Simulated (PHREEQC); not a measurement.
Solution (70 °C): 0.037 mol/kgw NaH2PO4, 9.1e-05 mol/kgw Na2HPO4 and 0.018 mol/kgw KCl. Closed to the air; pH follows from the charge balance.

The numbers come from PHREEQC with the ion-association model, phreeqc.dat.

Each row changes one thing in this solution. This is a speciation only: nothing precipitates in the calculation.

| case | pH | ionic strength (mol/kgw) | HPO4-2 (mol/kgw) | NaHPO4- (mol/kgw) | KHPO4- (mol/kgw) | SI of Sylvite (KCl) | SI of Halite (NaCl) |
|---|---|---|---|---|---|---|---|
| as made | 4.67 | 0.0554 | 0.000253 | 7.67e-6 | 3.65e-6 | -4.79 | -4.97 |
| temperature from 70 to 5 °C | 4.69 | 0.0554 | 0.000177 | 5.89e-6 | 2.81e-6 | -4.46 | -4.90 |
| 0.00058 mol/kgw NH4BF4 added | 3.88 | 0.0559 | 4.05e-5 | 1.22e-6 | 5.83e-7 | -4.79 | -4.97 |
| temperature from 70 to 30 °C | 4.68 | 0.0554 | 0.000204 | 6.60e-6 | 3.14e-6 | ? | -4.93 |
| temperature from 70 to 45 °C | 4.67 | 0.0554 | 0.000222 | 7.01e-6 | 3.34e-6 | -4.68 | -4.95 |
| KCl from 0.018 to 0.036 mol/kgw | 4.64 | 0.0735 | 0.000257 | 7.11e-6 | 6.73e-6 | ? | -4.69 |
| NaH2PO4 replaced by Na2CO3 at the same molality | 10.23 | 0.0774 | 8.16e-5 | 2.98e-6 | 1.05e-6 | -4.82 | -4.87 |
| diluted 10-fold with water | 4.93 | ? | 3.10e-5 | ? | 7.71e-8 | -6.66 | -6.85 |
| Na2HPO4 from 9.1e-05 to 0.000455 mol/kgw | 4.97 | 0.0564 | 0.000518 | 1.59e-5 | 7.42e-6 | -4.79 | ? |

Q: Fill in the missing entries.

A: 
- temperature from 70 to 30 °C, SI of Sylvite (KCl): -4.60
- KCl from 0.018 to 0.036 mol/kgw, SI of Sylvite (KCl): -4.21
- diluted 10-fold with water, ionic strength (mol/kgw): 0.00556
- diluted 10-fold with water, NaHPO4- (mol/kgw): 1.59e-7
- Na2HPO4 from 9.1e-05 to 0.000455 mol/kgw, SI of Halite (NaCl): -4.96

At this temperature some constants are extrapolated from 25 °C, and those without enthalpy data are left unchanged. Real BF4- forms and hydrolyses slowly; the run takes it at equilibrium.
